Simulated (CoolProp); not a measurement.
The fluid at 293.15 K and 0.008 MPa is throttled through a valve to 0.00404 MPa with no heat exchange. The same conditions are run with several fluids, on thermodynamics alone (safety and materials aside).

Computed with CoolProp (reference Helmholtz-energy equation of state of each fluid (R1224YDZ: Akasaka 2023; ethane: Bücker 2006; isopentane: Lemmon 2006; sulfur dioxide: Gao 2016; n-hexane: Thol 2019)).

```csv
fluid,temperature change (K),final density (kg/m³)
R1224YDZ,-0.2,0.247
ethane,-0.0,0.0499
isopentane,-0.1,0.120
sulfur dioxide,-0.2,0.106
n-hexane,-0.2,0.143
```
